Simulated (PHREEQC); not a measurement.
Predominance of As at 40 °C: total As 9e-05 mol/kgw, S(6) 0.00019, in an inert sodium salt; pH is set by adding NaOH or an inert acid, and the ionic strength runs from 0.10 to 0.56 mol/kgw over the map. No CO2 enters from the air. The second axis is pe, inside the stability field of water, with full redox equilibrium; S(-2) is shut off. The run lets Arsenolite, As_native precipitate or redissolve, and no other solid.  Each point names the form that holds most of the As.

All values are PHREEQC results (ion-association model, wateq4f.dat), not measurements.

Question: At pe = -7, how does the predominant form change with pH (grid from 8 to 13, step 1)?

Answer: As_native (solid) at pH 8 to 9; H2AsO3- at pH 10; AsO4-3 at pH 11 to 13.

Question: At pe = 8, how does the predominant form change with pH (grid from 1 to 11, step 1)?

Answer: H3AsO3 (aq) at pH 1; H3AsO4 (aq) at pH 2; H2AsO4- at pH 3 to 6; HAsO4-2 at pH 7 to 10; AsO4-3 at pH 11.

Phases and species missing from the database can't appear, and slow reactions may keep a real system off this map. Away from 25 °C the constants follow the database's enthalpies or fits; those with neither stay at their 25 °C values.
